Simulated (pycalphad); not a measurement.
All values are pycalphad results on the COST 507 light-alloy database (1999) (1 atm), not direct measurements. The data set is of 1999 and partly superseded.

Which phases does C-63 at.% Ti hold at 3207 K, with what compositions and amounts?

fcc with 60.3 at.% Ti and liquid with 69.6 at.% Ti. The lever rule gives (63 − 60.3)/(69.6 − 60.3) = 0.29 of liquid and 0.71 of fcc.

Which phases does C-41 at.% Ti hold at 2133 K, with what compositions and amounts?

graphite with none at.% Ti and fcc with 51.1 at.% Ti. The lever rule gives (41 − 0.0)/(51.1 − 0.0) = 0.80 of fcc and 0.20 of graphite.

Which phases does C-13 at.% Ti hold at 1853 K, with what compositions and amounts?

graphite with none at.% Ti and fcc with 51.0 at.% Ti. The lever rule gives (13 − 0.0)/(51.0 − 0.0) = 0.25 of fcc and 0.75 of graphite.

Which phases does C-29 at.% Ti hold at 2787 K, with what compositions and amounts?

graphite with none at.% Ti and fcc with 51.3 at.% Ti. The lever rule gives (29 − 0.0)/(51.3 − 0.0) = 0.56 of fcc and 0.44 of graphite.

An entry "none" or "no" means that the model of the phase leaves that element out. The fcc model also describes the rock-salt carbide or nitride (TiC, TiN, HfC).
